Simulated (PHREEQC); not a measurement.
# Metal-bearing waste water

Consider water at 25 °C with 1.14 mmol/kgw FeCl3, 0.044 mmol/kgw NiCl2 and 32 mmol/kgw H2SO4. Closed to the air; pH follows from the charge balance.

Model: ion-association model, wateq4f.dat, run in PHREEQC.

Question: Give the saturation index SI = log(IAP/K) of Goethite (FeOOH), Fe(OH)3(a) (Fe(OH)3), Morenosite (NiSO4:7H2O), before anything precipitates. Which could form?

Answer: Goethite +0.43; Fe(OH)3(a) -5.46; Morenosite -4.83. Supersaturated: Goethite. (pH 1.43.)

A positive SI says that a solid can form, not how fast.
